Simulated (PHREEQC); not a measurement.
PHREEQC input (ion-association model, phreeqc.dat):

```
SOLUTION_MASTER_SPECIES
  Tma  Tma+  0  Tma  74.145  # tetramethylammonium, taken as a free cation
SOLUTION_SPECIES
  Tma+ = Tma+
    -log_k 0
    -gamma 4.0 0
SOLUTION 1
  temp 35
  units mmol/kgw
  pH 7 charge
  F 50.7
  Tma 4.7
  Si 1
  N(-3) 2
  S(6) 0.47
END
```

Output:

```
Initial solution 1.

-----------------------------Solution composition------------------------------

	Elements           Molality       Moles

	F                 5.070e-02   5.070e-02
	N(-3)             2.000e-03   2.000e-03
	S(6)              4.700e-04   4.700e-04
	Si                1.000e-03   1.000e-03
	Tma               4.700e-03   4.700e-03

----------------------------Description of solution----------------------------

                                       pH  =   2.469      Charge balance
                                       pe  =   4.000
    Specific Conductance (µS/cm,  35°C)  = 2154
                        Density (g/cm³)  =   0.99492
                               Volume (L)  =   1.00658
                        Activity of water  =   0.999
                 Ionic strength (mol/kgw)  =   1.180e-02
                       Mass of water (kg)  =   1.000e+00
                 Total alkalinity (eq/kg)  =  -4.494e-02
                       Temperature (°C)  =  35.00
                  Electrical balance (eq)  =  -1.041e-17
 Percent error, 100*(Cat-|An|)/(Cat+|An|)  =  -0.00
                               Iterations  =  12
                                  Total H  = 1.110614e+02
                                  Total O  = 5.550810e+01

----------------------------Distribution of species----------------------------

                                               Log       Log       Log    mole V
   Species          Molality    Activity  Molality  Activity     Gamma  cm³/mol

   H+              3.749e-03   3.398e-03    -2.426    -2.469    -0.043      0.00
   OH-             6.899e-12   6.147e-12   -11.161   -11.211    -0.050     -3.75
   H2O             5.551e+01   9.991e-01     1.744    -0.000     0.000     18.12
F             5.070e-02
   HF              3.610e-02   3.620e-02    -1.442    -1.441     0.001     12.90
   F-              6.634e-03   5.911e-03    -2.178    -2.228    -0.050     -1.22
   SiF6-2          1.000e-03   6.437e-04    -3.000    -3.191    -0.191     43.31
   HF2-            9.815e-04   8.767e-04    -3.008    -3.057    -0.049     22.48
H(0)          1.481e-16
   H2              7.405e-17   7.425e-17   -16.130   -16.129     0.001     28.60
N(-3)         2.000e-03
   NH4+            1.994e-03   1.770e-03    -2.700    -2.752    -0.052     18.25
   NH4SO4-         5.868e-06   5.242e-06    -5.232    -5.281    -0.049     40.33
   NH3             5.858e-10   5.874e-10    -9.232    -9.231     0.001     24.72
O(0)          0.000e+00
   O2              0.000e+00   0.000e+00   -57.001   -57.000     0.001     31.10
S(6)          4.700e-04
   SO4-2           3.575e-04   2.299e-04    -3.447    -3.639    -0.192     15.80
   HSO4-           1.067e-04   9.527e-05    -3.972    -4.021    -0.049     40.90
   NH4SO4-         5.868e-06   5.242e-06    -5.232    -5.281    -0.049     40.33
Si            1.000e-03
   SiF6-2          1.000e-03   6.437e-04    -3.000    -3.191    -0.191     43.31
   H4SiO4          1.809e-10   1.814e-10    -9.743    -9.741     0.001     51.34
   H3SiO4-         1.222e-17   1.091e-17   -16.913   -16.962    -0.049     28.20
   H2SiO4-2        6.232e-28   4.033e-28   -27.205   -27.394    -0.189     (0)
Tma           4.700e-03
   Tma+            4.700e-03   4.195e-03    -2.328    -2.377    -0.049     (0)

------------------------------Saturation indices-------------------------------

  Phase               SI** log IAP   log K(308 K,   1 atm)

  Chalcedony       -6.30     -9.74   -3.44  SiO2
  H2(g)           -13.01    -16.13   -3.12  H2
  H2O(g)           -1.26     -0.00    1.26  H2O
  NH3(g)          -10.83     -9.23    1.60  NH3
  O2(g)           -54.04    -57.00   -2.96  O2
  Quartz           -5.90     -9.74   -3.84  SiO2
  SiO2(a)          -7.11     -9.74   -2.63  SiO2

**For a gas, SI = log10(fugacity). Fugacity = pressure * phi / 1 atm.
  For ideal gases, phi = 1.
```

This is a speciation only: nothing precipitates in the calculation. Species that the database lacks are ignored. (CH3)4N+ isn't in the database: it is added as a free cation with an ion size of 4 Å. SiF6-2 is the database's only silicon fluoride. Rows of some solids may be left out of the saturation table. The pe isn't typed and stays at its default of 4, so the indices of metals, sulfur and redox gases mean little. The printed conductance leaves out ions that have no diffusion coefficient in the database. Solids whose constants lack an enthalpy keep their 25 °C log K in the table.
